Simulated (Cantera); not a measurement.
A Cantera script and what it prints.

```python
import numpy as np
import cantera as ct

gas_names = """
    HF K H
""".split()
cond_names = """
    KHF2(a) KHF2(b) KHF2(L)
""".split()


# ... load() reads the species with a 1 bar reference pressure and builds the phases ...
species = {s.name: s for s in load("nasa_gas.yaml", gas_names) + load("nasa_condensed.yaml", cond_names)}
# Each term lists the table entries of one substance; the one whose range holds T is used.
reactions = {
    '2 HF(g) + K(g) = H(g) + KHF2':
        [(-2, ['HF']), (-1, ['K']), (1, ['H']), (1, ['KHF2(a)', 'KHF2(b)', 'KHF2(L)'])],
}


def pick(names, T):
    return next(species[n] for n in names if species[n].thermo.min_temp <= T <= species[n].thermo.max_temp)


results = []
for label, terms in reactions.items():
    print(label)
    print("     T/K   dH/kJ  dS/(J/K)   dG/kJ   log10 K")
    for T in [300, 373, 473, 573, 673, 773, 873, 973, 1073, 1173, 1273, 1373]:
        used = [(nu, pick(names, T)) for nu, names in terms]
        dH = sum(nu * s.thermo.h(T) for nu, s in used) / 1e6
        dS = sum(nu * s.thermo.s(T) for nu, s in used) / 1e3
        dG = dH - T * dS / 1e3
        logK = -dG * 1e6 / (ct.gas_constant * T * np.log(10))
        results.append((label, T, dH, dS, dG, logK, [s.name for _, s in used]))
        print(f"{T:8g} {dH:8.1f} {dS:8.1f} {dG:8.1f} {logK:8.2f}")
```

Result:

```
2 HF(g) + K(g) = H(g) + KHF2
     T/K   dH/kJ  dS/(J/K)   dG/kJ   log10 K
     300   -257.2   -288.9   -170.5    29.68
     373   -255.5   -283.9   -149.6    20.94
     473   -241.3   -253.0   -121.6    13.43
     573   -230.2   -231.6    -97.5     8.89
     673   -225.6   -224.2    -74.7     5.80
     773   -221.0   -217.8    -52.6     3.56
     873   -216.5   -212.3    -31.1     1.86
     973   -212.0   -207.4    -10.2     0.55
    1073   -207.6   -203.1     10.4    -0.50
    1173   -203.3   -199.3     30.5    -1.36
    1273   -199.0   -195.8     50.2    -2.06
    1373   -194.9   -192.7     69.7    -2.65
```

Standard-state values (1 bar) from the NASA 1993 polynomials, evaluated with Cantera. Condensed species are held in their standard states even where they would react or evaporate.
